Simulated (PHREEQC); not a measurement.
PHREEQC input (ion-association model, phreeqc.dat):

```
SOLUTION 1
  temp 20
  units mg/kgw
  pH 4.06
  pe 9.6
  Na 496
  K 394
  Ca 438
  Mg 187
  Cl 552
  S(6) 2690 as SO4
  B 1.62
  Zn 9.93
  Mn(2) 3.88
END
```

Output:

```
Initial solution 1.

-----------------------------Solution composition------------------------------

	Elements           Molality       Moles

	B                 1.499e-04   1.499e-04
	Ca                1.093e-02   1.093e-02
	Cl                1.557e-02   1.557e-02
	K                 1.008e-02   1.008e-02
	Mg                7.692e-03   7.692e-03
	Mn(2)             7.063e-05   7.063e-05
	Na                2.157e-02   2.157e-02
	S(6)              2.800e-02   2.800e-02
	Zn                1.519e-04   1.519e-04

----------------------------Description of solution----------------------------

                                       pH  =   4.060
                                       pe  =   9.600
    Specific Conductance (µS/cm,  20°C)  = 5104
                        Density (g/cm³)  =   1.00248
                               Volume (L)  =   1.00229
                        Activity of water  =   0.999
                 Ionic strength (mol/kgw)  =   8.693e-02
                       Mass of water (kg)  =   1.000e+00
                 Total alkalinity (eq/kg)  =  -1.818e-04
                       Temperature (°C)  =  20.00
                  Electrical balance (eq)  =  -2.057e-03
 Percent error, 100*(Cat-|An|)/(Cat+|An|)  =  -1.86
                               Iterations  =   6
                                  Total H  = 1.110131e+02
                                  Total O  = 5.561867e+01

----------------------------Distribution of species----------------------------

                                               Log       Log       Log    mole V
   Species          Molality    Activity  Molality  Activity     Gamma  cm³/mol

   H+              1.047e-04   8.710e-05    -3.980    -4.060    -0.080      0.00
   OH-             1.014e-10   7.848e-11    -9.994   -10.105    -0.111     -4.00
   H2O             5.551e+01   9.985e-01     1.744    -0.001     0.000     18.05
B             1.499e-04
   H3BO3           1.499e-04   1.529e-04    -3.824    -3.816     0.009     38.83
   H2BO3-          1.164e-09   9.206e-10    -8.934    -9.036    -0.102     (0)
Ca            1.093e-02
   Ca+2            7.130e-03   2.919e-03    -2.147    -2.535    -0.388    -17.57
   CaSO4           3.795e-03   3.872e-03    -2.421    -2.412     0.009      7.30
   CaHSO4+         2.617e-06   2.070e-06    -5.582    -5.684    -0.102     (0)
   CaOH+           7.024e-12   5.554e-12   -11.153   -11.255    -0.102     (0)
Cl            1.557e-02
   Cl-             1.557e-02   1.211e-02    -1.808    -1.917    -0.109     18.14
   MnCl+           1.196e-06   9.488e-07    -5.922    -6.023    -0.101     -4.29
   ZnCl+           1.111e-06   8.674e-07    -5.954    -6.062    -0.108    -19.31
   ZnCl2           1.057e-08   1.078e-08    -7.976    -7.967     0.009    112.53
   MnCl2           4.918e-09   5.017e-09    -8.308    -8.300     0.009     92.48
   ZnCl3-          1.821e-10   1.421e-10    -9.740    -9.847    -0.108     16.03
   ZnOHCl          1.501e-10   1.531e-10    -9.824    -9.815     0.009     (0)
   MnCl3-          2.110e-11   1.674e-11   -10.676   -10.776    -0.101     43.97
   ZnCl4-2         2.093e-12   8.289e-13   -11.679   -12.081    -0.402    145.64
H(0)          6.988e-31
   H2              3.494e-31   3.564e-31   -30.457   -30.448     0.009     28.61
K             1.008e-02
   K+              9.611e-03   7.458e-03    -2.017    -2.127    -0.110      9.05
   KSO4-           4.656e-04   3.716e-04    -3.332    -3.430    -0.098     34.20
Mg            7.692e-03
   Mg+2            4.625e-03   1.963e-03    -2.335    -2.707    -0.372    -21.01
   MgSO4           3.067e-03   3.129e-03    -2.513    -2.505     0.009      5.63
   MgOH+           6.376e-11   5.164e-11   -10.195   -10.287    -0.092     (0)
Mn(2)         7.063e-05
   Mn+2            4.586e-05   1.922e-05    -4.339    -4.716    -0.378    -18.39
   MnSO4           2.356e-05   2.404e-05    -4.628    -4.619     0.009     24.92
   MnCl+           1.196e-06   9.488e-07    -5.922    -6.023    -0.101     -4.29
   MnCl2           4.918e-09   5.017e-09    -8.308    -8.300     0.009     92.48
   MnCl3-          2.110e-11   1.674e-11   -10.676   -10.776    -0.101     43.97
   MnOH+           4.718e-12   3.743e-12   -11.326   -11.427    -0.101     (0)
   Mn(OH)3-        5.787e-28   4.591e-28   -27.238   -27.338    -0.101     (0)
Na            2.157e-02
   Na+             2.080e-02   1.653e-02    -1.682    -1.782    -0.100     -1.39
   NaSO4-          7.787e-04   6.214e-04    -3.109    -3.207    -0.098     16.20
   NaOH            1.271e-22   1.297e-22   -21.896   -21.887     0.009     (0)
O(0)          1.465e-33
   O2              7.327e-34   7.475e-34   -33.135   -33.126     0.009     29.98
S(6)          2.800e-02
   SO4-2           1.972e-02   7.749e-03    -1.705    -2.111    -0.406     14.75
   CaSO4           3.795e-03   3.872e-03    -2.421    -2.412     0.009      7.30
   MgSO4           3.067e-03   3.129e-03    -2.513    -2.505     0.009      5.63
   NaSO4-          7.787e-04   6.214e-04    -3.109    -3.207    -0.098     16.20
   KSO4-           4.656e-04   3.716e-04    -3.332    -3.430    -0.098     34.20
   HSO4-           7.457e-05   5.897e-05    -4.127    -4.229    -0.102     40.14
   ZnSO4           5.700e-05   5.815e-05    -4.244    -4.235     0.009     22.58
   MnSO4           2.356e-05   2.404e-05    -4.628    -4.619     0.009     24.92
   Zn(SO4)2-2      9.742e-06   3.809e-06    -5.011    -5.419    -0.408    -15.97
   CaHSO4+         2.617e-06   2.070e-06    -5.582    -5.684    -0.102     (0)
Zn            1.519e-04
   Zn+2            8.404e-05   3.329e-05    -4.076    -4.478    -0.402    -24.40
   ZnSO4           5.700e-05   5.815e-05    -4.244    -4.235     0.009     22.58
   Zn(SO4)2-2      9.742e-06   3.809e-06    -5.011    -5.419    -0.408    -15.97
   ZnCl+           1.111e-06   8.674e-07    -5.954    -6.062    -0.108    -19.31
   ZnCl2           1.057e-08   1.078e-08    -7.976    -7.967     0.009    112.53
   ZnOH+           3.599e-10   2.846e-10    -9.444    -9.546    -0.102     (0)
   ZnCl3-          1.821e-10   1.421e-10    -9.740    -9.847    -0.108     16.03
   ZnOHCl          1.501e-10   1.531e-10    -9.824    -9.815     0.009     (0)
   ZnCl4-2         2.093e-12   8.289e-13   -11.679   -12.081    -0.402    145.64
   Zn(OH)2         5.400e-14   5.509e-14   -13.268   -13.259     0.009     (0)
   Zn(OH)3-        2.526e-21   1.997e-21   -20.598   -20.700    -0.102     (0)
   Zn(OH)4-2       9.283e-30   3.629e-30   -29.032   -29.440    -0.408     (0)

------------------------------Saturation indices-------------------------------

  Phase               SI** log IAP   log K(293 K,   1 atm)

  Gypsum           -0.07     -4.65   -4.58  CaSO4:2H2O
  H2(g)           -27.36    -30.45   -3.09  H2
  H2O(g)           -1.63     -0.00    1.63  H2O
  Halite           -5.26     -3.70    1.57  NaCl
  Hausmannite     -24.76     37.53   62.29  Mn3O4
  Manganite        -8.28     17.06   25.34  MnOOH
  O2(g)           -30.27    -33.13   -2.85  O2
  Pyrochroite     -11.80      3.40   15.20  Mn(OH)2
  Pyrolusite      -11.47     30.72   42.19  MnO2:H2O
  Sylvite          -4.92     -4.04    0.87  KCl
  Zn(OH)2(e)       -7.86      3.64   11.50  Zn(OH)2

**For a gas, SI = log10(fugacity). Fugacity = pressure * phi / 1 atm.
  For ideal gases, phi = 1.
```

No solid was allowed to form. Species that the database lacks are ignored. Rows of some solids may be left out of the saturation table.
